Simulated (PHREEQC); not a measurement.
0.47 g of hydrous ferric oxide (600 m²/g; 0.2 weak and 0.005 strong sites per Fe, Dzombak-Morel constants, diffuse double layer) in 1 kg of water with 0.1 mol/kgw of an inert sodium salt and 0.32 mmol/kgw BaCl2 and 0.89 mmol/kgw MgCl2, at 25 °C; the pH is set by adding NaOH or the inert anion's acid. Oxygen alone is held at its pressure in air (log pO2 = -0.68). No CO2 enters from the air. No solid was allowed to form.

Base run: PHREEQC, ion-association model, wateq4f.dat. Each further column changes one thing. The table gives Ba sorbed (%).

| pH | base | no electrostatic term (-no_edl) | background salt from 0.1 to 0.01 mol/kgw | oxide from 0.47 to 2.3 g/kgw |
|---|---|---|---|---|
| 4 | 0.0 | 0.1 | 0.0 | 0.0 |
| 4.67 | 0.0 | 0.6 | 0.0 | 0.0 |
| 5.33 | 0.0 | 2.2 | 0.0 | 0.1 |
| 6 | 0.1 | 5.1 | 0.1 | 0.6 |
| 6.67 | 1.0 | 7.1 | 0.8 | 4.6 |
| 7.33 | 4.1 | 7.8 | 4.2 | 18.8 |
| 8 | 6.3 | 8.0 | 6.3 | 32.3 |
| 8.67 | 6.5 | 8.2 | 6.4 | 40.8 |
| 9.33 | 5.4 | 8.0 | 5.1 | 59.0 |
| 10 | 3.2 | 6.6 | 2.9 | 89.8 |
| 10.67 | 1.5 | 3.8 | 1.4 | 98.6 |
| 11.33 | 0.9 | 1.8 | 1.0 | 99.7 |
| 12 | 1.2 | 1.2 | 1.5 | 99.9 |

In at least one series the solution becomes supersaturated in solids that the run did not let form, among them Brucite.
